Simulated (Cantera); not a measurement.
Cantera run, input and output.

```python
import numpy as np
import cantera as ct

gas = ct.Solution("gri30.yaml")
gas.TPX = 2025, 450000, {'CH4': 1, 'CO2': 4.5, 'H2O': 0.5}
inlet = ct.Reservoir(gas, clone=True)

reactor = ct.IdealGasConstPressureReactor(gas, energy="off", clone=False)
exhaust = ct.Reservoir(gas, clone=True)
tau = [4.9, 2.4, 1.2, 0.56, 0.27, 0.13, 0.065, 0.032, 0.016, 0.0076, 0.0037][0]
for a, b in ((inlet, reactor), (reactor, exhaust)):
    ct.MassFlowController(a, b, mdot=lambda t: reactor.mass / tau)
net = ct.ReactorNet([reactor])
show = ['CH4', 'CO2', 'CH2O', 'CO', 'CH2', 'H2O2', 'HCO']

rows = []
print(f"{'tau/s':>10s}{'T/K':>9s}" + "".join(f"{s:>11s}" for s in show))
for tau in [4.9, 2.4, 1.2, 0.56, 0.27, 0.13, 0.065, 0.032, 0.016, 0.0076, 0.0037]:
    net.initial_time = 0.0
    net.advance(30 * tau)
    before = gas.X
    net.advance(40 * tau)
    drift = np.max(np.abs(gas.X - before) / (gas.X + 1e-9))
    rows.append([gas.T, *gas[show].X, drift])
    print(f"{tau:10.3e}{gas.T:9.1f}" + "".join(f"{x:11.3e}" for x in gas[show].X))
```

Output:

```
     tau/s      T/K        CH4        CO2       CH2O         CO        CH2       H2O2        HCO
 4.900e+00   2025.0  1.460e-05  2.665e-01  1.161e-07  4.209e-01  2.772e-09  4.627e-10  1.596e-07
 2.400e+00   2025.0  3.086e-05  2.666e-01  1.758e-07  4.208e-01  5.671e-09  4.460e-10  1.569e-07
 1.200e+00   2025.0  6.432e-05  2.667e-01  2.956e-07  4.207e-01  1.136e-08  4.264e-10  1.537e-07
 5.600e-01   2025.0  1.431e-04  2.669e-01  5.726e-07  4.206e-01  2.431e-08  4.069e-10  1.509e-07
 2.700e-01   2025.0  3.009e-04  2.673e-01  1.125e-06  4.202e-01  5.002e-08  3.946e-10  1.502e-07
 1.300e-01   2025.0  6.138e-04  2.683e-01  2.230e-06  4.193e-01  1.019e-07  3.885e-10  1.521e-07
 6.500e-02   2025.0  1.163e-03  2.702e-01  4.220e-06  4.175e-01  1.969e-07  3.875e-10  1.573e-07
 3.200e-02   2025.0  2.127e-03  2.741e-01  7.897e-06  4.136e-01  3.763e-07  3.913e-10  1.676e-07
 1.600e-02   2025.0  3.619e-03  2.818e-01  1.413e-05  4.057e-01  6.848e-07  4.015e-10  1.846e-07
 7.600e-03   2025.0  5.973e-03  2.976e-01  2.555e-05  3.887e-01  1.238e-06  4.228e-10  2.141e-07
 3.700e-03   2025.0  9.137e-03  3.241e-01  4.402e-05  3.596e-01  2.055e-06  4.536e-10  2.598e-07
```

Computed with Cantera and GRI-Mech 3.0 (53 species, 325 reactions).
